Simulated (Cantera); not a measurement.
Cantera with NASA thermochemical tables; ideal gases at 1 bar, condensed phases pure. Values are per mole of reaction as written; species without (g) are pure solids or liquids, kept so even where they would boil at 1 bar. VN, VO: taken at fixed stoichiometry.

Between 1398 and 1923 K, where is each reaction favourable under standard conditions?
- 2 V2O5 + 3 N(g) = 4 VO + 3 NO2(g)
- 7 VO2(g) + NO(g) = VN + 3 V2O5
- 5 V2O3 + 3 NH3(g) = 9 OH(g) + 10 V + 3 NO2(g)


- 2 V2O5 + 3 N(g) = 4 VO + 3 NO2(g): ΔG° is -53 kJ at 1398 K and -32 kJ at 1923 K; it stays negative (K > 1). ΔH° is -105 kJ and ΔS° -38 J/K at 1923 K.
- 7 VO2(g) + NO(g) = VN + 3 V2O5: ΔG° is -1290 kJ at 1398 K and -684 kJ at 1923 K; it stays negative (K > 1). ΔH° is -2846 kJ and ΔS° -1124 J/K at 1923 K.
- 5 V2O3 + 3 NH3(g) = 9 OH(g) + 10 V + 3 NO2(g): ΔG° is 4538 kJ at 1398 K and 3787 kJ at 1923 K; it stays positive (K < 1). ΔH° is 6491 kJ and ΔS° 1406 J/K at 1923 K.
